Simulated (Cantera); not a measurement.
An adiabatic, constant-pressure homogeneous reactor starts with 13.9 % C₂H₄, 18.1 % O₂, 68.1 % N₂, at 1675 K and 6.71 atm.

Cantera simulation using GRI-Mech 3.0 (53 species, 325 reactions); the numbers are that mechanism's predictions, not measurements. GRI-Mech 3.0 was tuned for natural gas; its chemistry of ethylene as a main component is partial and can be far from experiment.

### Question
Predict: time of steepest temperature rise; temperature at 0.400 s; equilibrium temperature; x(O₂) at 0.400 s; x(OH) at 0.400 s; x(CH₂O) at 0.400 s.

### Answer
| Quantity | Value |
|---|---|
| time of steepest temperature rise | 2.45 µs |
| temperature at 0.400 s | 2838 K |
| equilibrium temperature | 2838 K |
| x(O₂) at 0.400 s | 1.11e-5 (gas-phase equilibrium 1.11e-5) |
| x(OH) at 0.400 s | 0.00144 (gas-phase equilibrium 0.00144) |
| x(CH₂O) at 0.400 s | 9.33e-8 (gas-phase equilibrium 9.33e-8) |
